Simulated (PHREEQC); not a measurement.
Na2CO3 is added in steps, without added water, to 1 kg of water holding 0.028 mol CdCl2, 0.025 mol NiCl2 and 0.00092 mol Na2SO4, at 25 °C. Oxygen alone is held at its pressure in air (log pO2 = -0.68). CO2 from the air is kept out. Solids allowed: Cd(OH)2, Otavite, CdOHCl, Ni(OH)2, NiCO3, Ni4(OH)6SO4, Halite, Mirabilite, Morenosite, Nahcolite, Natron. Others were left out.

Base run: PHREEQC, ion-association model, wateq4f.dat. Each further column changes one thing. The table gives Ni+2 (mol/kgw).

```csv
Na2CO3 added (mol),base,NiCl2 from 0.025 to 0.0375 mol/kgw,Na2SO4 from 0.00092 to 0.000828 mol/kgw,diluted 5-fold with water,no solid may form
0,0.0228,0.0338,0.0229,0.00484,0.0228
0.021,0.0224,0.0331,0.0224,5.01e-9,0.00421
0.0315,0.0190,0.0295,0.0190,9.14e-10,0.000196
0.0525,0.00316,0.0122,0.00316,3.04e-10,1.08e-5
0.0735,1.55e-5,0.00125,1.55e-5,1.84e-10,1.94e-6
0.084,2.85e-7,0.000228,2.85e-7,1.55e-10,1.01e-6
0.105,2.37e-8,1.66e-6,2.37e-8,1.19e-10,3.18e-7
0.126,9.33e-9,7.94e-8,9.32e-9,9.71e-11,1.22e-7
0.1365,6.89e-9,4.21e-8,6.88e-9,8.92e-11,8.37e-8
0.1575,4.38e-9,1.89e-8,4.38e-9,7.71e-11,4.67e-8
0.1785,3.15e-9,1.14e-8,3.15e-9,6.81e-11,3.06e-8
0.189,2.76e-9,9.34e-9,2.75e-9,6.44e-11,2.58e-8
0.21,2.19e-9,6.78e-9,2.19e-9,5.81e-11,1.95e-8
```

The database's cadmium carbonate complexes are estimates of doubtful size. The database's nickel carbonate constants are estimates that later reviews lower a good deal. The database's Ni(OH)2 is the aged solid; a fresh precipitate is more soluble. In at least one series the solution becomes supersaturated in solids that the run did not let form, among them Cd(OH)2, Otavite, CdOHCl, Ni(OH)2, Ni4(OH)6SO4.
